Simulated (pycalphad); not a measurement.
An equivalent pycalphad script:

```python
from pycalphad import Database, equilibrium, calculate, variables as v
import numpy as np
db = Database('COST507.tdb')
comps = ['ZR', 'SI', 'VA']
phases = ['BCC_A2', 'DIAMOND_A4', 'HCP_A3', 'LIQUID', 'OMEGA', 'SI2ZR', 'SI2ZR3', 'SI3ZR5', 'SI4ZR5', 'SIZR', 'SIZR2', 'SIZR3']
eq = equilibrium(db, comps, phases, {v.X('SI'): 0.5647, v.T: np.arange(2800, 499, -40), v.P: 101325, v.N: 1}, output=['HM', 'SM'])
```

Source of the numbers: pycalphad with the COST 507 light-alloy database (1999); pressure 1 atm. The database dates from 1999; later assessments differ in places, in temperatures and in the compounds included. Phase fractions are per mole of atoms. Kinetics are ignored, which matters at the lower temperatures.

Results at three of the temperatures:

```
T = 2120.00 K, P = 101325 Pa, N = 1 mol of atoms
G = -184130 J/mol, H = -10294 J/mol, S = 82.00 J/(mol K)  (SER reference)
chemical potentials (J/mol): Zr -268271, Si -119269
phase             fraction      x(Zr)      x(Si)
SIZR                0.7522     0.5000     0.5000
LIQUID              0.2478     0.2389     0.7611
```

```
T = 1360.00 K, P = 101325 Pa, N = 1 mol of atoms
G = -130347 J/mol, H = -45903 J/mol, S = 62.09 J/(mol K)  (SER reference)
chemical potentials (J/mol): Zr -223512, Si -58530
phase             fraction      x(Zr)      x(Si)
SIZR                0.6118     0.5000     0.5000
SI2ZR               0.3882     0.3333     0.6667
```

```
T = 1080.00 K, P = 101325 Pa, N = 1 mol of atoms
G = -113825 J/mol, H = -53635 J/mol, S = 55.73 J/(mol K)  (SER reference)
chemical potentials (J/mol): Zr -206377, Si -42480
phase             fraction      x(Zr)      x(Si)
SIZR                0.6118     0.5000     0.5000
SI2ZR               0.3882     0.3333     0.6667
```

Changes of the phase set, refined by bisection:

```
T (K)    phases above   phases below
------  -------------  -------------
2460.6         liquid  liquid + SIZR
1900.3  liquid + SIZR   SI2ZR + SIZR
```

Database names, with the compositions (at.%) that they take in these runs: SIZR: Zr 50 Si 50; SI2ZR: Si 67 Zr 33.
